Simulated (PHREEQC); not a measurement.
Part of a PHREEQC output (Pitzer model, pitzer.dat) (species under 1e-09 mol/kgw left out):

```
Initial solution 1.

-----------------------------Solution composition------------------------------

	Elements           Molality       Moles

	Br                7.300e-01   7.300e-01
	C(4)              1.100e-01   1.100e-01
	K                 7.300e-01   7.300e-01
	Mg                2.300e+00   2.300e+00
	Na                1.100e-01   1.100e-01
	S(6)              2.300e+00   2.300e+00

----------------------------Description of solution----------------------------

                                       pH  =   6.374      Charge balance
                                       pe  =   4.000
    Specific Conductance (µS/cm,  25°C)  = 59141
                        Density (g/cm³)  =   1.28477
                               Volume (L)  =   1.06857
                        Activity of water  =   0.899
                 Ionic strength (mol/kgw)  =   1.004e+01
                       Mass of water (kg)  =   1.000e+00
                 Total alkalinity (eq/kg)  =   1.100e-01
                       Total CO2 (mol/kg)  =   1.100e-01
                       Temperature (°C)  =  25.00
                           Pressure (atm)  = 100.00
                  Electrical balance (eq)  =   3.217e-11
 Percent error, 100*(Cat-|An|)/(Cat+|An|)  =   0.00
                               Iterations  =  23
                         Gamma iterations  =   6
                      Osmotic coefficient  =   0.93741
                         Density of water  =   1.00148
                                  Total H  = 1.111117e+02
                                  Total O  = 6.503084e+01

----------------------------Distribution of species----------------------------

                                                    MacInnes  MacInnes
                                MacInnes       Log       Log       Log    mole V
   Species          Molality    Activity  Molality  Activity     Gamma  cm³/mol

   OH-             2.720e-07   2.225e-08    -6.565    -7.653    -1.087     10.07
   H+              1.558e-07   4.225e-07    -6.807    -6.374     0.433      0.00
   H2O             5.551e+01   8.994e-01     1.744    -0.046     0.000     17.99
Br            7.300e-01
   Br-             7.300e-01   7.456e-01    -0.137    -0.127     0.009     26.40
C(4)          1.100e-01
   HCO3-           9.924e-02   1.931e-02    -1.003    -1.714    -0.711     44.31
   CO2             5.384e-03   1.927e-02    -2.269    -1.715     0.554     34.39
   CO3-2           2.793e-03   2.364e-06    -2.554    -5.626    -3.072     14.17
   MgCO3           2.584e-03   2.584e-03    -2.588    -2.588     0.000    -16.34
K             7.300e-01
   K+              7.300e-01   4.716e-01    -0.137    -0.326    -0.190     14.18
Mg            2.300e+00
   Mg+2            2.297e+00   1.213e+00     0.361     0.084    -0.277    -15.29
   MgCO3           2.584e-03   2.584e-03    -2.588    -2.588     0.000    -16.34
   MgOH+           7.878e-06   4.053e-06    -5.104    -5.392    -0.289     (0)
Na            1.100e-01
   Na+             1.100e-01   1.191e-01    -0.959    -0.924     0.035      2.34
S(6)          2.300e+00
   SO4-2           2.300e+00   1.494e-02     0.362    -1.826    -2.187     30.75
   HSO4-           7.380e-07   5.745e-07    -6.132    -6.241    -0.109     42.08

------------------------------Saturation indices-------------------------------

  Phase               SI** log IAP   log K(298 K, 100 atm)

  Arcanite         -0.61     -2.48   -1.87  K2SO4
  Brucite          -4.38    -15.22  -10.85  Mg(OH)2
  Burkeite        -14.16    -14.82   -0.66  Na6CO3(SO4)2
  CO2(g)           -0.19     -1.72   -1.53  CO2
  Epsomite         -0.23     -2.06   -1.84  MgSO4:7H2O
  Glaserite        -1.78     -5.55   -3.77  NaK3(SO4)2
  H2O(g)           -1.52     -0.05    1.47  H2O
  Hexahydrite      -0.47     -2.02   -1.55  MgSO4:6H2O
  Kalicinite       -2.34    -12.33   -9.99  KHCO3
  Kieserite        -1.56     -1.79   -0.23  MgSO4:H2O
  Leonhardite      -0.89     -1.93   -1.04  MgSO4:4H2O
  Leonite          -0.17     -4.40   -4.24  K2Mg(SO4)2:4H2O
  Magnesite         2.24     -5.54   -7.78  MgCO3
  Mirabilite       -2.90     -4.13   -1.24  Na2SO4:10H2O
  Misenite        -42.25    -53.64  -11.38  K8H6(SO4)7
  Nahcolite        -2.22    -12.92  -10.70  NaHCO3
  Natron           -6.76     -7.93   -1.17  Na2CO3:10H2O
  Pentahydrite     -0.50     -1.97   -1.47  MgSO4:5H2O
  Schoenite         0.15     -4.50   -4.65  K2Mg(SO4)2:6H2O
  Thenardite       -3.40     -3.67   -0.27  Na2SO4
  Trona            -9.17    -20.49  -11.32  Na3H(CO3)2:2H2O

**For a gas, SI = log10(fugacity). Fugacity = pressure * phi / 1 atm.
  For ideal gases, phi = 1.
```

Problem. What share of the C does its main species hold, and what mean charge does dissolved C carry?

Solution. HCO3- holds 90 % of the C; over all its species the charge per C is -0.95.

Precipitation was switched off in this run. The solution is supersaturated, for example in Magnesite (slow to form), so a real one may precipitate; this is no full list. Species that the database lacks are ignored. In brines, pH and single-ion activities rest on the MacInnes convention. Under pressure, the constants of complexes without a molar volume in the database are unreliable. Rows of some solids may be left out of the saturation table. The pe isn't typed and stays at its default of 4, so the indices of metals, sulfur and redox gases mean little. Solids without a molar volume get a wrong pressure term in the table.
